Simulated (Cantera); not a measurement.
## Stirred combustor or abatement burner

A perfectly stirred reactor is fed with C2H4 : O2 : N2 = 1 : 6.25 : 23.5 (molar parts), equivalence ratio 0.48, at 10.0 bar; it is adiabatic with a 425 K inlet, and is followed from long to short residence time, starting on the burning branch (τ in s: 0.073, 0.031, 0.014, 0.0059, 0.0025, 0.0011, 0.00047, 0.0002, 8.8e-05).

Detailed kinetics in Cantera: GRI-Mech 3.0 (53 species, 325 reactions). GRI-Mech 3.0 was tuned for natural gas; its chemistry of ethylene as a main component is partial and can be far from experiment.

```tsv
τ (s)	T (K)	x C2H4	x O2	x OH	x C2H6	x C2H
0.073	1658	5.71e-6	0.106	0.000197	8.31e-12	2.45e-10
0.031	1656	1.03e-5	0.106	0.000246	3.39e-11	4.57e-10
0.014	1654	1.76e-5	0.106	0.000303	1.20e-10	7.81e-10
0.0059	1649	3.12e-5	0.106	0.000378	4.59e-10	1.33e-9
0.0025	1641	5.51e-5	0.107	0.000461	1.71e-9	2.11e-9
0.0011	1625	9.72e-5	0.108	0.000533	6.36e-9	3.00e-9
0.00047	1591	0.000196	0.110	0.000542	3.32e-8	3.60e-9
0.00020	425	0.0325	0.203	<1e-12	<1e-12	<1e-12
8.8e-5	425	0.0325	0.203	<1e-12	<1e-12	<1e-12
```
x: mole fraction; the columns are a selection and need not sum to one.
